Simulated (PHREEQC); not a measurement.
Part of a PHREEQC output (ion-association model, wateq4f.dat) (species under 1e-09 mol/kgw left out):

```
Initial solution 1.

-----------------------------Solution composition------------------------------

	Elements           Molality       Moles

	Ni                5.060e-04   5.060e-04
	S(6)              1.305e-01   1.305e-01

----------------------------Description of solution----------------------------

                                       pH  =   0.915      Charge balance
                                       pe  =   4.000
                        Activity of water  =   0.995
                 Ionic strength (mol/kgw)  =   1.747e-01
                       Mass of water (kg)  =   1.000e+00
                 Total alkalinity (eq/kg)  =  -2.600e-01
                       Temperature (°C)  =  25.00
                  Electrical balance (eq)  =   6.037e-16
 Percent error, 100*(Cat-|An|)/(Cat+|An|)  =   0.00
                               Iterations  =   9
                                  Total H  = 1.112724e+02
                                  Total O  = 5.602824e+01

----------------------------Distribution of species----------------------------

                                               Log       Log       Log    mole V
   Species          Molality    Activity  Molality  Activity     Gamma  cm³/mol

   H+              1.516e-01   1.217e-01    -0.819    -0.915    -0.095      0.00
   H2O             5.551e+01   9.952e-01     1.744    -0.002     0.000     18.07
Ni            5.060e-04
   Ni+2            3.599e-04   1.153e-04    -3.444    -3.938    -0.494     (0)
   NiSO4           1.459e-04   1.519e-04    -3.836    -3.818     0.017     (0)
   Ni(SO4)2-2      1.721e-07   5.514e-08    -6.764    -7.259    -0.494     (0)
S(6)          1.305e-01
   HSO4-           1.084e-01   8.000e-02    -0.965    -1.097    -0.132     (0)
   SO4-2           2.200e-02   6.758e-03    -1.658    -2.170    -0.513     (0)
   NiSO4           1.459e-04   1.519e-04    -3.836    -3.818     0.017     (0)
   Ni(SO4)2-2      1.721e-07   5.514e-08    -6.764    -7.259    -0.494     (0)

------------------------------Saturation indices-------------------------------

  Phase               SI** log IAP   log K(298 K,   1 atm)

  Bunsenite       -14.56     -2.11   12.45  NiO
  H2(g)            -9.83    -12.98   -3.15  H2
  H2O(g)           -1.51     -0.00    1.51  H2O
  Morenosite       -3.76     -6.12   -2.36  NiSO4:7H2O
  Ni(OH)2         -12.91     -2.11   10.80  Ni(OH)2
  Ni4(OH)6SO4     -44.45    -12.45   32.00  Ni4(OH)6SO4
  O2(g)           -63.53    -66.43   -2.89  O2
  Retgersite       -4.08     -6.12   -2.04  NiSO4:6H2O

**For a gas, SI = log10(fugacity). Fugacity = pressure * phi / 1 atm.
  For ideal gases, phi = 1.
```

Q: What share of the Ni does its main species hold, and what mean charge does dissolved Ni carry?

A: Ni+2 holds 71 % of the Ni; over all its species the charge per Ni is 1.42.

Precipitation was switched off in this run. Rows of some solids may be left out of the saturation table. The pe isn't typed and stays at its default of 4, so the indices of metals, sulfur and redox gases mean little.
